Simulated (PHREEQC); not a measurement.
Acid mine or pickling water

Synthetic water in mmol/kgw, 25 °C, pH 3.17, pe 11.4:

```json
[
 {"constituent": "Na", "mmol/kgw": "78.4"},
 {"constituent": "K", "mmol/kgw": "15.3"},
 {"constituent": "Ca", "mmol/kgw": "21.2"},
 {"constituent": "Mg", "mmol/kgw": "4.99"},
 {"constituent": "Cl", "mmol/kgw": "56"},
 {"constituent": "S(6)", "mmol/kgw": "45.7"},
 {"constituent": "Ba", "mmol/kgw": "0.02"},
 {"constituent": "Ni", "mmol/kgw": "0.0199"},
 {"constituent": "Zn", "mmol/kgw": "0.13"},
 {"constituent": "Cu(2)", "mmol/kgw": "0.427"},
 {"constituent": "Pb", "mmol/kgw": "2.23"},
 {"constituent": "Fe(3)", "mmol/kgw": "0.221"}
]
```

Valence states are taken as typed.

Computed with PHREEQC (ion-association model, wateq4f.dat).

Q: Give the saturation index SI = log(IAP/K) of Jarosite-Na (NaFe3(SO4)2(OH)6), Epsomite (MgSO4:7H2O), Morenosite (NiSO4:7H2O), Cotunnite (PbCl2), Mirabilite (Na2SO4:10H2O), before anything precipitates. Which could form?

A: Jarosite-Na +1.04; Epsomite -2.90; Morenosite -5.09; Cotunnite -1.71; Mirabilite -3.44. Supersaturated: Jarosite-Na. (pH 3.17.)

A positive SI says that a solid can form, not how fast.
